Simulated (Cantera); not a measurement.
## AlCl₃ + O₂ + H₂ + HCl (aluminium nitride and oxide growth)

Charge: 1 mol AlCl₃, 0.4 mol O₂, a varied amount of H₂, 5.4 mol HCl, equilibrated at 0.00133 bar.

Cantera equilibrium calculation (NASA polynomials, part measured and part estimated; ideal gas, pure solids and liquids). Candidate condensed phases: Al, AlCl₃, Al₂O₃, H₂O; 29 gas species. The tables' values for AlCl₂ are old estimates. Kinetics and transport are ignored.

Q: Map the stable condensed phases over T = 1175, 1250, 1325, 1400, 1475, 1550, 1625, 1700, 1775, 1850, 1925, 2000, 2075, 2150 K and n(H₂) in mol = 4.4, 6.1, 8.3, 11, 16, 21, 29, 40, 54, 74, 100, 140, 190.

A: 
```
T in K \ n(H₂) in mol
         4.4 6.1 8.3  11  16  21  29  40  54  74 100 140 190
   2150    A   A   A   A   A   A   A   A   B   B   B   B   B
   2075    A   A   A   A   A   A   A   A   A   A   B   B   B
   2000    A   A   A   A   A   A   A   A   A   A   A   A   B
   1925    A   A   A   A   A   A   A   A   A   A   A   A   A
   1850    A   A   A   A   A   A   A   A   A   A   A   A   A
   1775    A   A   A   A   A   A   A   A   A   A   A   A   A
   1700    A   A   A   A   A   A   A   A   A   A   A   A   A
   1625    A   A   A   A   A   A   A   A   A   A   A   A   A
   1550    A   A   A   A   A   A   A   A   A   A   A   A   A
   1475    A   A   A   A   A   A   A   A   A   A   A   A   A
   1400    A   A   A   A   A   A   A   A   A   A   A   A   A
   1325    A   A   A   A   A   A   A   A   A   A   A   A   A
   1250    A   A   A   A   A   A   A   A   A   A   A   A   A
   1175    A   A   A   A   A   A   A   A   A   A   A   A   A
```
A: Al₂O₃; B: gas only.
